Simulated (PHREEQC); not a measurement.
PHREEQC input (ion-association model, phreeqc.dat):

```
SOLUTION 1
  temp 25
  units mol/kgw
  pH 7 charge
  Br 1.2
  K 1.2
END
```

Output:

```
Initial solution 1.

-----------------------------Solution composition------------------------------

	Elements           Molality       Moles

	Br                1.200e+00   1.200e+00
	K                 1.200e+00   1.200e+00

----------------------------Description of solution----------------------------

                                       pH  =   6.949      Charge balance
                                       pe  =   4.000
    Specific Conductance (µS/cm,  25°C)  = 108681
                        Density (g/cm³)  =   1.09315
                               Volume (L)  =   1.04543
                        Activity of water  =   0.959
                 Ionic strength (mol/kgw)  =   1.200e+00
                       Mass of water (kg)  =   1.000e+00
                 Total alkalinity (eq/kg)  =  -5.571e-14
                       Temperature (°C)  =  25.00
                  Electrical balance (eq)  =   5.578e-14
 Percent error, 100*(Cat-|An|)/(Cat+|An|)  =   0.00
                               Iterations  =   3
                                  Total H  = 1.110124e+02
                                  Total O  = 5.550622e+01

----------------------------Distribution of species----------------------------

                                               Log       Log       Log    mole V
   Species          Molality    Activity  Molality  Activity     Gamma  cm³/mol

   H+              1.524e-07   1.125e-07    -6.817    -6.949    -0.132      0.00
   OH-             1.524e-07   8.627e-08    -6.817    -7.064    -0.247     -1.80
   H2O             5.551e+01   9.592e-01     1.744    -0.018     0.000     18.07
Br            1.200e+00
   Br-             1.200e+00   6.464e-01     0.079    -0.189    -0.269     25.44
H(0)          1.360e-25
   H2              6.802e-26   8.966e-26   -25.167   -25.047     0.120     28.61
K             1.200e+00
   K+              1.200e+00   7.078e-01     0.079    -0.150    -0.229      9.94
O(0)          0.000e+00
   O2              0.000e+00   0.000e+00   -42.441   -42.321     0.120     30.40

------------------------------Saturation indices-------------------------------

  Phase               SI** log IAP   log K(298 K,   1 atm)

  H2(g)           -21.95    -25.05   -3.10  H2
  H2O(g)           -1.52     -0.02    1.50  H2O
  O2(g)           -39.43    -42.32   -2.89  O2

**For a gas, SI = log10(fugacity). Fugacity = pressure * phi / 1 atm.
  For ideal gases, phi = 1.
```

Precipitation was switched off in this run. The ionic strength is past about 0.7 mol/kgw, beyond the range of this activity model, so the values are rough. Rows of some solids may be left out of the saturation table. The pe isn't typed and stays at its default of 4, so the indices of metals, sulfur and redox gases mean little.
